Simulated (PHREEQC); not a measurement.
PHREEQC input (ion-association model, wateq4f.dat):

```
SOLUTION_SPECIES
  PO4-3 + 3H+ = H3PO4  # constants of phreeqc.dat
    -log_k 21.721
    -delta_h -10.1 kJ
SOLUTION 1
  temp 25
  units mol/kgw
  pH 7 charge
  P 0.26
  F 0.0009
  S(6) 0.04
  Ni 0.04
END
```

Output (species under 1e-08 mol/kgw left out):

```
Initial solution 1.

-----------------------------Solution composition------------------------------

	Elements           Molality       Moles

	F                 9.000e-04   9.000e-04
	Ni                4.000e-02   4.000e-02
	P                 2.600e-01   2.600e-01
	S(6)              4.000e-02   4.000e-02

----------------------------Description of solution----------------------------

                                       pH  =   1.493      Charge balance
                                       pe  =   4.000
                        Activity of water  =   0.994
                 Ionic strength (mol/kgw)  =   1.472e-01
                       Mass of water (kg)  =   1.000e+00
                 Total alkalinity (eq/kg)  =  -2.609e-01
                       Temperature (°C)  =  25.00
                  Electrical balance (eq)  =  -1.074e-12
 Percent error, 100*(Cat-|An|)/(Cat+|An|)  =  -0.00
                               Iterations  =  10
                                  Total H  = 1.117933e+02
                                  Total O  = 5.670622e+01

----------------------------Distribution of species----------------------------

                                               Log       Log       Log    mole V
   Species          Molality    Activity  Molality  Activity     Gamma  cm³/mol

   H+              3.971e-02   3.215e-02    -1.401    -1.493    -0.092      0.00
   H2O             5.551e+01   9.937e-01     1.744    -0.003     0.000     18.07
F             9.000e-04
   HF              8.653e-04   8.951e-04    -3.063    -3.048     0.015     (0)
   F-              2.538e-05   1.856e-05    -4.596    -4.731    -0.136     (0)
   NiF+            5.114e-06   3.889e-06    -5.291    -5.410    -0.119     (0)
   H2F2            2.018e-06   2.088e-06    -5.695    -5.680     0.015     (0)
   HF2-            8.716e-08   6.375e-08    -7.060    -7.195    -0.136     (0)
Ni            4.000e-02
   Ni+2            3.139e-02   1.050e-02    -1.503    -1.979    -0.476     (0)
   NiSO4           8.595e-03   8.891e-03    -2.066    -2.051     0.015     (0)
   Ni(SO4)2-2      6.198e-06   2.073e-06    -5.208    -5.683    -0.476     (0)
   NiF+            5.114e-06   3.889e-06    -5.291    -5.410    -0.119     (0)
P             2.600e-01
   H3PO4           2.022e-01   2.092e-01    -0.694    -0.679     0.015     (0)
   H2PO4-          5.778e-02   4.419e-02    -1.238    -1.355    -0.116     (0)
   HPO4-2          2.578e-07   8.533e-08    -6.589    -7.069    -0.480     (0)
S(6)          4.000e-02
   HSO4-           1.810e-02   1.357e-02    -1.742    -1.867    -0.125     (0)
   SO4-2           1.330e-02   4.342e-03    -1.876    -2.362    -0.486     (0)
   NiSO4           8.595e-03   8.891e-03    -2.066    -2.051     0.015     (0)
   Ni(SO4)2-2      6.198e-06   2.073e-06    -5.208    -5.683    -0.476     (0)

------------------------------Saturation indices-------------------------------

  Phase               SI** log IAP   log K(298 K,   1 atm)

  Bunsenite       -11.45      1.00   12.45  NiO
  H2(g)           -10.99    -14.14   -3.15  H2
  H2O(g)           -1.51     -0.00    1.51  H2O
  Morenosite       -2.00     -4.36   -2.36  NiSO4:7H2O
  Ni(OH)2          -9.80      1.00   10.80  Ni(OH)2
  Ni3(PO4)2       -10.48    -41.78  -31.30  Ni3(PO4)2
  Ni4(OH)6SO4     -33.34     -1.34   32.00  Ni4(OH)6SO4
  O2(g)           -61.22    -64.11   -2.89  O2
  Retgersite       -2.32     -4.36   -2.04  NiSO4:6H2O

**For a gas, SI = log10(fugacity). Fugacity = pressure * phi / 1 atm.
  For ideal gases, phi = 1.
```

Precipitation was switched off in this run. H3PO4, which wateq4f.dat lacks, is added to it with the constant of phreeqc.dat. The database has no phosphate complexes of Ni. Rows of some solids may be left out of the saturation table. The pe isn't typed and stays at its default of 4, so the indices of metals, sulfur and redox gases mean little.
